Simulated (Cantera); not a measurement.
# Thermodynamics of fluorocarbon and chlorocarbon gases, feed CCl4 + Si + CH4

Feed: 1 mol CCl4, 0.0098 mol Si, 0.029 mol CH4, held at 2575 K and 0.100 bar.

Equilibrium computed with Cantera from the NASA thermochemical tables; the gas is ideal and each condensed phase is pure. Candidate condensed phases: C, C6H6, C7H8, C8H18, Si, SiC; 109 gas species. The tables' values for SiCl3, SiCl are old estimates; treat these amounts as uncertain. Equilibrium is a limit: real reactors are often held back by kinetics, nucleation or transport.

| Item | Value |
|---|---|
| x(Cl) | 0.963 |
| x(HCl) | 0.0290 |
| x(Cl2) | 0.00553 |
| x(SiCl2) | 0.00202 |
| x(SiCl3) | 0.000390 |
| x(H) | 0.000254 |
| x(C2Cl2) | 6.14e-5 |
| x(SiCl4) | 4.38e-5 |
| x(C3) | 1.54e-5 |
| n(C(graphite)) | 1.03 mol |
| gas amount | 3.967 mol |
| log10 activity of Si(l) (absent) | -5.03 |
